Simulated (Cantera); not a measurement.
An adiabatic, constant-volume homogeneous reactor starts with C2H4 : O2 : N2 = 1 : 3.45 : 13 (molar parts), at 1598 K and 0.480 bar. Integrator tolerance rtol = 1e-08.

Model: GRI-Mech 3.0 (53 species, 325 reactions), integrated in Cantera. GRI-Mech 3.0 was tuned for natural gas; its chemistry of ethylene as a main component is partial and can be far from experiment.

Q: What does this change do: C2H4 1 to 0.44 parts?

A: 
```tsv
quantity	before	after
time of steepest temperature rise	46.7 µs	63.1 µs
temperature at 10.0 s	2892 K	2519 K
equilibrium temperature	2892 K	2519 K
x(C2H4) at 10.0 s	<1e-12 (gas-phase equilibrium <1e-12)	<1e-12 (gas-phase equilibrium <1e-12)
x(O2) at 10.0 s	0.0399 (gas-phase equilibrium 0.0399)	0.115 (gas-phase equilibrium 0.115)
x(C2H) at 10.0 s	<1e-12 (gas-phase equilibrium <1e-12)	<1e-12 (gas-phase equilibrium <1e-12)
x(NO) at 10.0 s	0.0171 (gas-phase equilibrium 0.0171)	0.0172 (gas-phase equilibrium 0.0172)
x(HCN) at 10.0 s	1.64e-9 (gas-phase equilibrium 1.64e-9)	6.12e-12 (gas-phase equilibrium 6.12e-12)
x(CH2) at 10.0 s	<1e-12 (gas-phase equilibrium <1e-12)	<1e-12 (gas-phase equilibrium <1e-12)
```

Q: What does this change do: initial temperature 1598 to 1300 K?

A: 
```csv
quantity,before,after
time of steepest temperature rise,46.7 µs,0.184 ms
temperature at 10.0 s,2892 K,2824 K
equilibrium temperature,2892 K,2824 K
x(C2H4) at 10.0 s,<1e-12 (gas-phase equilibrium <1e-12),<1e-12 (gas-phase equilibrium <1e-12)
x(O2) at 10.0 s,0.0399 (gas-phase equilibrium 0.0399),0.0380 (gas-phase equilibrium 0.0380)
x(C2H) at 10.0 s,<1e-12 (gas-phase equilibrium <1e-12),<1e-12 (gas-phase equilibrium <1e-12)
x(NO) at 10.0 s,0.0171 (gas-phase equilibrium 0.0171),0.0153 (gas-phase equilibrium 0.0153)
x(HCN) at 10.0 s,1.64e-9 (gas-phase equilibrium 1.64e-9),1.10e-9 (gas-phase equilibrium 1.10e-9)
x(CH2) at 10.0 s,<1e-12 (gas-phase equilibrium <1e-12),<1e-12 (gas-phase equilibrium <1e-12)
```
